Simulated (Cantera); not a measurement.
Equilibrium for carbothermic reduction: Fe3O4 + CO + N2

A closed system holds: 1 mol Fe3O4, a varied amount of CO, 0.37 mol N2, equilibrated at 1050 Torr.

Method: chemical equilibrium by Gibbs-energy minimisation in Cantera with the NASA 1993 tables (ideal gas, pure condensed phases). Candidate condensed phases: C, Fe, Fe(CO)5, FeO, Fe2O3, Fe3O4; 27 gas species. Mutual solubility and eutectic melting of coexisting phases are not modelled. The tables' stoichiometric FeO is somewhat more stable than real wüstite, so its field is too wide. FeO: taken at fixed stoichiometry. The numbers say what is thermodynamically allowed, not how fast it happens.

Stable condensed phases:

```
T in °C \ n(CO) in mol
         0.59 0.79  1.1  1.4  1.9  2.6  3.5  4.6  6.2  8.4   11   15
   1525     A    A    B    B    B    B    B    B    B    B    C    C
   1450     A    A    B    B    B    B    B    B    B    B    C    C
   1375     A    A    B    B    B    B    B    B    B    C    C    C
   1300     A    A    B    B    B    B    B    B    B    C    C    C
   1225     A    A    B    B    B    B    B    B    B    C    C    C
   1150     A    A    B    B    B    B    B    B    B    C    C    C
   1075     A    A    B    B    B    B    B    B    B    C    C    C
   1000     A    A    B    B    B    B    B    B    B    C    C    C
    925     A    A    B    B    B    B    B    B    C    C    C    C
    850     A    A    B    B    B    B    B    B    C    C    C    C
```

A: FeO + Fe3O4; B: FeO; C: Fe + FeO.
